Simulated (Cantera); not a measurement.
An isothermal, constant-pressure homogeneous reactor starts with CH4 : CO2 : H2 : N2 = 1 : 3.2 : 0.24 : 0.0084 (molar parts), at 1575 K and 1.00 atm.

Cantera simulation using GRI-Mech 3.0 (53 species, 325 reactions); the numbers are that mechanism's predictions, not measurements.

x: mole fraction; the columns are a selection and need not sum to one.

| t (s) | x CH4 | x CO2 | x H2 | x HO2 | x C2H6 |
|---|---|---|---|---|---|
| 1.00e-5 | 0.225 | 0.719 | 0.0540 | <1e-12 | … |
| 5.99e-5 | 0.225 | 0.719 | 0.0540 | <1e-12 | … |
| 0.000359 | 0.224 | 0.719 | 0.0540 | <1e-12 | … |
| 0.00215 | 0.222 | 0.717 | 0.0548 | <1e-12 | 0.000493 |
| 0.0129 | 0.202 | 0.695 | 0.0648 | <1e-12 | 0.000511 |
| 0.0774 | 0.126 | 0.572 | 0.0818 | <1e-12 | … |
| 0.464 | 0.0235 | 0.332 | 0.0736 | <1e-12 | … |
| 2.78 | 0.0108 | 0.218 | 0.132 | <1e-12 | … |
| 16.7 | 0.00145 | 0.170 | 0.171 | <1e-12 | … |
| 100 | 6.16e-8 | 0.167 | 0.173 | <1e-12 | <1e-12 |

Task: What belongs in the gaps?

Result: 
- 1.00e-5, x C2H6: 5.69e-9
- 5.99e-5, x C2H6: 1.15e-6
- 0.000359, x C2H6: 7.94e-5
- 0.0774, x C2H6: 0.000234
- 0.464, x C2H6: 2.27e-5
- 2.78, x C2H6: 2.82e-6
- 16.7, x C2H6: 3.75e-8
